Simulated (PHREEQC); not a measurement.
PHREEQC input (ion-association model, phreeqc.dat):

```
SOLUTION 1
  temp 25
  units mol/kgw
  pH 7 charge
  S(6) 0.104
  Zn 0.04
  Na 0.128
END
```

Output (species under 1e-08 mol/kgw left out):

```
Initial solution 1.

-----------------------------Solution composition------------------------------

	Elements           Molality       Moles

	Na                1.280e-01   1.280e-01
	S(6)              1.040e-01   1.040e-01
	Zn                4.000e-02   4.000e-02

----------------------------Description of solution----------------------------

                                       pH  =   5.863      Charge balance
                                       pe  =   4.000
    Specific Conductance (µS/cm,  25°C)  = 11726
                        Density (g/cm³)  =   1.01156
                               Volume (L)  =   1.00394
                        Activity of water  =   0.996
                 Ionic strength (mol/kgw)  =   2.340e-01
                       Mass of water (kg)  =   1.000e+00
                 Total alkalinity (eq/kg)  =   5.381e-16
                       Temperature (°C)  =  25.00
                  Electrical balance (eq)  =   5.417e-13
 Percent error, 100*(Cat-|An|)/(Cat+|An|)  =   0.00
                               Iterations  =   8
                                  Total H  = 1.110124e+02
                                  Total O  = 5.592222e+01

----------------------------Distribution of species----------------------------

                                               Log       Log       Log    mole V
   Species          Molality    Activity  Molality  Activity     Gamma  cm³/mol

   H+              1.730e-06   1.370e-06    -5.762    -5.863    -0.102      0.00
   OH-             1.061e-08   7.362e-09    -7.974    -8.133    -0.159     -3.43
   H2O             5.551e+01   9.961e-01     1.744    -0.002     0.000     18.07
Na            1.280e-01
   Na+             1.179e-01   8.732e-02    -0.928    -1.059    -0.130     -0.89
   NaSO4-          1.008e-02   7.422e-03    -1.997    -2.129    -0.133     17.91
S(6)          1.040e-01
   SO4-2           6.147e-02   1.696e-02    -1.211    -1.771    -0.559     16.22
   ZnSO4           1.649e-02   1.740e-02    -1.783    -1.759     0.023     21.71
   NaSO4-          1.008e-02   7.422e-03    -1.997    -2.129    -0.133     17.91
   Zn(SO4)2-2      7.978e-03   2.399e-03    -2.098    -2.620    -0.522     -9.70
   HSO4-           3.050e-06   2.258e-06    -5.516    -5.646    -0.130     40.68
Zn            4.000e-02
   ZnSO4           1.649e-02   1.740e-02    -1.783    -1.759     0.023     21.71
   Zn+2            1.553e-02   4.377e-03    -1.809    -2.359    -0.550    -24.44
   Zn(SO4)2-2      7.978e-03   2.399e-03    -2.098    -2.620    -0.522     -9.70
   ZnOH+           4.714e-06   3.491e-06    -5.327    -5.457    -0.130     (0)
   Zn(OH)2         2.762e-08   2.915e-08    -7.559    -7.535     0.023     (0)

------------------------------Saturation indices-------------------------------

  Phase               SI** log IAP   log K(298 K,   1 atm)

  H2(g)           -19.78    -22.88   -3.10  H2
  H2O(g)           -1.50     -0.00    1.50  H2O
  O2(g)           -43.74    -46.63   -2.89  O2
  Zn(OH)2(e)       -2.14      9.36   11.50  Zn(OH)2

**For a gas, SI = log10(fugacity). Fugacity = pressure * phi / 1 atm.
  For ideal gases, phi = 1.
```

No solid was allowed to form. Rows of some solids may be left out of the saturation table. The pe isn't typed and stays at its default of 4, so the indices of metals, sulfur and redox gases mean little. The printed conductance leaves out ions that have no diffusion coefficient in the database.
